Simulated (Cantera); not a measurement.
Charge: 1 mol Pb, 2.4 mol NH₃, 49 mol CO, at 1550 °C and 10.0 Torr.

Cantera equilibrium calculation (NASA polynomials, part measured and part estimated; ideal gas, pure solids and liquids). Candidate condensed phases: C, C₆H₆, C₇H₈, C₈H₁₈, H₂O, Pb, PbO, PbO₂, Pb₃O₄; 139 gas species. Kinetics and transport are ignored.

Problem. What is the equilibrium state?

Solution. 
| Property | Value |
|---|---|
| x(CO) | 0.894 |
| x(H₂) | 0.0652 |
| x(N₂) | 0.0219 |
| x(Pb) | 0.0182 |
| x(H) | 0.000958 |
| x(HCN) | 1.49e-5 |
| x(CO₂) | 1.21e-5 |
| x(H₂O) | 3.45e-6 |
| gas amount | 54.83 mol |
| log10 activity of C(graphite) (absent) | -1.24 |
| log10 activity of Pb(l) (absent) | -3.11 |
